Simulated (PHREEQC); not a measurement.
PHREEQC input (ion-association model, phreeqc.dat):

```
SOLUTION 1
  temp 25
  units mmol/kgw
  pH 7 charge
  S(-2) 2.7
  Na 3.8
  Cl 83.1
  Zn 41
END
```

Output (species under 1e-08 mol/kgw left out):

```
Initial solution 1.

-----------------------------Solution composition------------------------------

	Elements           Molality       Moles

	Cl                8.310e-02   8.310e-02
	Na                3.800e-03   3.800e-03
	S(-2)             2.700e-03   2.700e-03
	Zn                4.100e-02   4.100e-02

----------------------------Description of solution----------------------------

                                       pH  =   5.237      Charge balance
                                       pe  =   4.000
    Specific Conductance (µS/cm,  25°C)  = 7862
                        Density (g/cm³)  =   1.00229
                               Volume (L)  =   1.00350
                        Activity of water  =   0.998
                 Ionic strength (mol/kgw)  =   1.167e-01
                       Mass of water (kg)  =   1.000e+00
                 Total alkalinity (eq/kg)  =   2.700e-03
                       Temperature (°C)  =  25.00
                  Electrical balance (eq)  =   4.297e-10
 Percent error, 100*(Cat-|An|)/(Cat+|An|)  =   0.00
                               Iterations  =   7
                                  Total H  = 1.110151e+02
                                  Total O  = 5.550622e+01

----------------------------Distribution of species----------------------------

                                               Log       Log       Log    mole V
   Species          Molality    Activity  Molality  Activity     Gamma  cm³/mol

   H+              7.076e-06   5.796e-06    -5.150    -5.237    -0.087      0.00
   H2O             5.551e+01   9.979e-01     1.744    -0.001     0.000     18.07
Cl            8.310e-02
   Cl-             7.998e-02   6.042e-02    -1.097    -1.219    -0.122     18.36
   ZnCl+           2.815e-03   2.134e-03    -2.551    -2.671    -0.120    -14.12
   ZnCl2           1.314e-04   1.350e-04    -3.881    -3.870     0.012    102.03
   ZnCl3-          1.207e-05   9.153e-06    -4.918    -5.038    -0.120     16.37
   ZnOHCl          4.401e-06   4.521e-06    -5.356    -5.345     0.012     (0)
   ZnCl4-2         7.747e-07   2.772e-07    -6.111    -6.557    -0.446    146.71
Na            3.800e-03
   Na+             3.800e-03   2.950e-03    -2.420    -2.530    -0.110     -1.06
S(-2)         2.700e-03
   Zn(HS)2         1.350e-03   1.386e-03    -2.870    -2.858     0.012     (0)
   H2S             5.433e-07   5.581e-07    -6.265    -6.253     0.012     37.16
   HS-             1.469e-08   1.101e-08    -7.833    -7.958    -0.125     20.90
Zn            4.100e-02
   Zn+2            3.668e-02   1.312e-02    -1.436    -1.882    -0.446    -24.64
   ZnCl+           2.815e-03   2.134e-03    -2.551    -2.671    -0.120    -14.12
   Zn(HS)2         1.350e-03   1.386e-03    -2.870    -2.858     0.012     (0)
   ZnCl2           1.314e-04   1.350e-04    -3.881    -3.870     0.012    102.03
   ZnCl3-          1.207e-05   9.153e-06    -4.918    -5.038    -0.120     16.37
   ZnOHCl          4.401e-06   4.521e-06    -5.356    -5.345     0.012     (0)
   ZnOH+           3.207e-06   2.478e-06    -5.494    -5.606    -0.112     (0)
   ZnCl4-2         7.747e-07   2.772e-07    -6.111    -6.557    -0.446    146.71

------------------------------Saturation indices-------------------------------

  Phase               SI** log IAP   log K(298 K,   1 atm)

  H2(g)           -18.52    -21.62   -3.10  H2
  H2O(g)           -1.50     -0.00    1.50  H2O
  H2S(g)           -5.20    -13.19   -7.99  H2S
  Halite           -5.32     -3.75    1.57  NaCl
  O2(g)           -46.24    -49.13   -2.89  O2
  Sphalerite        7.01     -4.60  -11.62  ZnS
  Sulfur            7.34     12.22    4.88  S
  Zn(OH)2(e)       -2.91      8.59   11.50  Zn(OH)2

**For a gas, SI = log10(fugacity). Fugacity = pressure * phi / 1 atm.
  For ideal gases, phi = 1.
```

This is a speciation only: nothing precipitates in the calculation. Examples of supersaturated solids here: Sphalerite (slow to form). Others may be too. Rows of some solids may be left out of the saturation table. The pe isn't typed and stays at its default of 4, so the indices of metals, sulfur and redox gases mean little.
